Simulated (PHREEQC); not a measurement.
Predominance of Mn at 25 °C: total Mn 0.0004 mol/kgw, S(6) 0.00015, in an inert sodium salt; pH is set by adding NaOH or an inert acid, and the ionic strength runs from 0.0036 to 0.14 mol/kgw over the map. No CO2 enters from the air. The second axis is pe, inside the stability field of water, with full redox equilibrium; S(-2) is shut off. Solids allowed: Pyrochroite, Pyrolusite, Manganite, Hausmannite, Bixbyite. Others were left out.  Each point names the form that holds most of the Mn.

All values are PHREEQC results (ion-association model, wateq4f.dat), not measurements.

Question: At pe = -5, how does the predominant form change with pH (grid from 6 to 13, step 1)?

Answer: Mn+2 at pH 6 to 9; Pyrochroite (solid) at pH 10 to 12; Hausmannite (solid) at pH 13.

Question: At pe = 15, how does the predominant form change with pH (grid from 1 to 5, step 1)?

Answer: Mn+2 at pH 1 to 3; Pyrolusite (solid) at pH 4 to 5.

Phases and species missing from the database can't appear, and slow reactions may keep a real system off this map.
